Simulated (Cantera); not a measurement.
A closed system holds: 1 mol acetone, 42 mol H2, equilibrated at 875 °C and 0.200 bar.

Cantera equilibrium calculation (NASA polynomials, part measured and part estimated; ideal gas, pure solids and liquids). Candidate condensed phases: C, C6H6, C7H8, C8H18, H2O; 110 gas species. The feed counts by its element totals alone. Kinetics and transport are ignored.

Base state: H2 0.974, CO 0.0216, CH4 0.00451, H2O 0.000202 (mole fractions); condensed: C(graphite).

Q: What changes in the equilibrium state with this change: temperature from 875 °C to 1627 °C?

A: 
| species | before | after |
|---|---|---|
| H2 | 0.974 | 0.976 |
| CO | 0.0216 | 0.0217 |
| H | 1.59e-7 | 0.00175 |
| CH4 | 0.00451 | 0.000107 |
| C2H2 (acetylene) | 3.63e-8 | 0.000373 |
| H2O | 0.000202 | 7.56e-7 |
| C(graphite), mol | 1.80 | 1.96 |
